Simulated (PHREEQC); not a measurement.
Solution (25 °C): 0.0049 mol FeCl3, 0.002 mol NaF and 0.017 mol Na2SO4 per kg of water. Closed to the air; pH follows from the charge balance.

Model: ion-association model, phreeqc.dat, run in PHREEQC.

Give the saturation index SI = log(IAP/K) of Hematite (Fe2O3), Goethite (FeOOH), Halite (NaCl), before anything precipitates. Which could form?

Hematite +14.15; Goethite +6.07; Halite -5.04. Supersaturated: Hematite, Goethite. (pH 3.22.)

Fluoro complexes past AlF4- and FeF3 are missing from the database.
